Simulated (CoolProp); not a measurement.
The fluid at 303.55 K and 0.287 MPa (stagnation) flows isentropically through a choked orifice. The same conditions are run with several fluids, on thermodynamics alone (safety and materials aside).

Computed with CoolProp (reference Helmholtz-energy equation of state of each fluid (R1234ze(E): Thol 2016; R152A: Outcalt 1996; R227EA: Lemmon 2016; CHF3 (R23): Penoncello 2003; hydrogen chloride: Thol 2018)).

```json
[
 {"fluid": "R1234ze(E)", "throat to inlet pressure ratio": "0.592", "mass flux (kg/(m² s))": "1230", "throat temperature (K)": "289.3"},
 {"fluid": "R152A", "throat to inlet pressure ratio": "0.579", "mass flux (kg/(m² s))": "957", "throat temperature (K)": "282.2"},
 {"fluid": "R227EA", "throat to inlet pressure ratio": "0.600", "mass flux (kg/(m² s))": "1500", "throat temperature (K)": "293.0"},
 {"fluid": "CHF3 (R23)", "throat to inlet pressure ratio": "0.564", "mass flux (kg/(m² s))": "989", "throat temperature (K)": "275.6"},
 {"fluid": "hydrogen chloride", "throat to inlet pressure ratio": "0.529", "mass flux (kg/(m² s))": "752", "throat temperature (K)": "253.2"}
]
```
